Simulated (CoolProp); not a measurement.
Vapour-liquid equilibrium of R134a (1) + CF3OCH3 (HFE-143m) (2) at 304.9 K; x and y are mole fractions of (1).

Computed with CoolProp (multi-fluid Helmholtz-energy mixture model, Tillner-Roth 1994 and Akasaka 2012; pair parameters Bell 2016).

```tsv
x	bubble pressure, mixture model (MPa)	bubble pressure, Raoult's law (MPa)	y, mixture model	y, Raoult's law
0.05	…	0.7020	0.058	0.058
0.15	0.7195	0.7134	0.171	0.170
0.25	0.7334	0.7247	0.278	0.279
0.35	0.7463	0.7360	0.381	0.385
0.45	0.7581	0.7474	0.481	0.488
0.55	…	0.7587	0.578	0.587
0.65	0.7794	0.7700	0.673	0.683
0.75	…	0.7813	…	0.777
0.85	…	0.7927	…	0.868
0.95	…	0.8040	0.954	0.957
```

Q: What belongs in the gaps?

A: 
- 0.05, bubble pressure, mixture model (MPa): 0.7044
- 0.55, bubble pressure, mixture model (MPa): 0.7692
- 0.75, bubble pressure, mixture model (MPa): 0.7889
- 0.75, y, mixture model: 0.768
- 0.85, bubble pressure, mixture model (MPa): 0.7977
- 0.85, y, mixture model: 0.861
- 0.95, bubble pressure, mixture model (MPa): 0.8058

The largest gap from Raoult's law is +1.4 % in bubble pressure, at x = 0.45. No azeotrope shows between x = 0.05 and 0.95.

The pair parameters rest on a limited set of measurements; away from them the model extrapolates.
